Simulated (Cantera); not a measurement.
Feed: 1 mol SiCl4, a varied amount of C2H4, 6 mol H2, held at 0.0180 bar.

These are equilibrium values from Cantera (NASA tables, ideal gas, pure condensed phases), not measurements of a reactor. Candidate condensed phases: C, C6H6, C7H8, C8H18, Si, SiC; 109 gas species. The tables' values for SiCl3 are old estimates. Rates play no part.

**Question.** What condenses at these points (T in K, n(C2H4) in mol): (1998, 0.32); (1898, 0.1); (1898, 0.38); (1848, 0.072); (1898, 0.35)?

**Answer.** 
```csv
T (K),n(C2H4) in mol,condensed phases,Si condensed (%)
1998,0.32,SiC,63.5
1898,0.1,SiC,20.0
1898,0.38,C + SiC,75.1
1848,0.072,SiC,14.4
1898,0.35,SiC,69.8
```
